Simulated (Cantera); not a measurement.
A closed system holds: 1 mol Si, 4 mol HBr, 1.1 mol N2, held at 0.133 bar.

These are equilibrium values from Cantera (NASA tables, ideal gas, pure condensed phases), not measurements of a reactor. Candidate condensed phases: Br2, Si, Si3N4; 28 gas species. N2 is the only nitrogen source here; it is nearly inert below about 1500 K, so the nitride shown seldom forms there in practice. The tables' values for SiBr3 are old estimates; treat these amounts as uncertain. Equilibrium is a limit: real reactors are often held back by kinetics, nucleation or transport. All values below are at 1300 K.

Base state: HBr 0.554, H2 0.186, N2 0.164, SiBr4 0.0895, SiBr2 0.00254, SiBr3 0.00234, Br 0.000934, SiHBr3 0.000837 (mole fractions); condensed: Si3N4(s).

Q: What changes in the equilibrium state with this change: pressure from 0.133 bar to 5.30 mbar?

A: 
```tsv
species	before	after
HBr	0.554	0.587
N2	0.164	0.159
H2	0.186	0.155
SiBr4	0.0895	0.0564
SiBr2	0.00254	0.0300
Br	0.000934	0.00544
SiBr3	0.00234	0.00637
Si3N4(s), mol	0.196	0.195
```
